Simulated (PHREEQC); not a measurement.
**Cooling-tower water**

A made-up water analysis in mg/L, 25 °C, pH 6.59, pe 9.3:

| constituent | mg/L |
|---|---|
| Na | 264 |
| K | 41.5 |
| Ca | 23.5 |
| Mg | 5.6 |
| Cl | 199 |
| S(6) as SO4 | 283 |
| Alkalinity as HCO3 | 171 |
| Li | 2.58 |
| Sr | 23.9 |
| Cu(2) | 0.232 |
| N(5) as NO3 | 0.525 |

Valence states are taken as typed.

All values are PHREEQC results (ion-association model, wateq4f.dat), not measurements.

Each row changes one thing in this solution. No solid was allowed to form.

```
case                                               ionic strength (mol/kgw)  HCO3- (mol/kgw)  SO4-2 (mol/kgw)  CO2 (mol/kgw)  Ca+2 (mol/kgw)  Sr+2 (mol/kgw)  SI of Celestite (SrSO4)  SI of Malachite (Cu2(OH)2CO3)
-------------------------------------------------  ------------------------  ---------------  ---------------  -------------  --------------  --------------  -----------------------  -----------------------------
as made                                                              0.0178          0.00277          0.00267        0.00140        0.000484        0.000225                    -0.03                          -0.44
temperature from 25 to 50 °C at the same typed pH                       ___          0.00276          0.00261        0.00119        0.000470        0.000212                    +0.02                          +0.53
Na from 264 to 528 mg/L                                                 ___          0.00276          0.00261        0.00137        0.000495        0.000230                      ___                          -0.45
all concentrations times 2 at the same typed pH                      0.0349          0.00549          0.00511        0.00267        0.000901        0.000419                    +0.39                          +0.01
```

**Question.** What belongs in the gaps?

**Answer.** 
- temperature from 25 to 50 °C at the same typed pH, ionic strength (mol/kgw): 0.0176
- Na from 264 to 528 mg/L, ionic strength (mol/kgw): 0.0235
- Na from 264 to 528 mg/L, SI of Celestite (SrSO4): -0.08

Species that the database lacks are ignored. Some of these states are supersaturated (in Malachite, Tenorite (slow to form), Celestite, for instance). At this temperature some constants are extrapolated from 25 °C, and those without enthalpy data are left unchanged.
